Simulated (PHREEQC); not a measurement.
Part of a PHREEQC output (ion-association model, phreeqc.dat) (species under 1e-09 mol/kgw left out):

```
Initial solution 1.

-----------------------------Solution composition------------------------------

	Elements           Molality       Moles

	Cl                1.500e-02   1.500e-02
	Na                2.370e-02   2.370e-02
	S(6)              7.600e-03   7.600e-03

----------------------------Description of solution----------------------------

                                       pH  =   2.361      Charge balance
                                       pe  =   4.000
    Specific Conductance (µS/cm,  25°C)  = 4411
                        Density (g/cm³)  =   0.99846
                               Volume (L)  =   1.00336
                        Activity of water  =   0.999
                 Ionic strength (mol/kgw)  =   3.414e-02
                       Mass of water (kg)  =   1.000e+00
                 Total alkalinity (eq/kg)  =  -6.500e-03
                       Temperature (°C)  =  25.00
                  Electrical balance (eq)  =   2.186e-16
 Percent error, 100*(Cat-|An|)/(Cat+|An|)  =   0.00
                               Iterations  =   9
                                  Total H  = 1.110189e+02
                                  Total O  = 5.553662e+01

----------------------------Distribution of species----------------------------

                                               Log       Log       Log    mole V
   Species          Molality    Activity  Molality  Activity     Gamma  cm³/mol

   H+              5.014e-03   4.358e-03    -2.300    -2.361    -0.061      0.00
   H2O             5.551e+01   9.991e-01     1.744    -0.000     0.000     18.07
Cl            1.500e-02
   Cl-             1.500e-02   1.257e-02    -1.824    -1.901    -0.077     18.22
Na            2.370e-02
   Na+             2.336e-02   1.975e-02    -1.632    -1.704    -0.073     -1.26
   NaSO4-          3.445e-04   2.926e-04    -3.463    -3.534    -0.071     15.09
S(6)          7.600e-03
   SO4-2           5.770e-03   2.955e-03    -2.239    -2.529    -0.291     15.09
   HSO4-           1.486e-03   1.252e-03    -2.828    -2.902    -0.074     40.42
   NaSO4-          3.445e-04   2.926e-04    -3.463    -3.534    -0.071     15.09

------------------------------Saturation indices-------------------------------

  Phase               SI** log IAP   log K(298 K,   1 atm)

  H2(g)           -12.77    -15.87   -3.10  H2
  H2O(g)           -1.50     -0.00    1.50  H2O
  Halite           -5.17     -3.60    1.57  NaCl
  O2(g)           -57.75    -60.64   -2.89  O2

**For a gas, SI = log10(fugacity). Fugacity = pressure * phi / 1 atm.
  For ideal gases, phi = 1.
```

Problem. What share of the Na does its main species hold, and what mean charge does dissolved Na carry?

Solution. Na+ holds 99 % of the Na; over all its species the charge per Na is 0.97.

No solid was allowed to form. Complexes and solids missing from the database can't appear. Rows of some solids may be left out of the saturation table. The pe isn't typed and stays at its default of 4, so the indices of metals, sulfur and redox gases mean little.
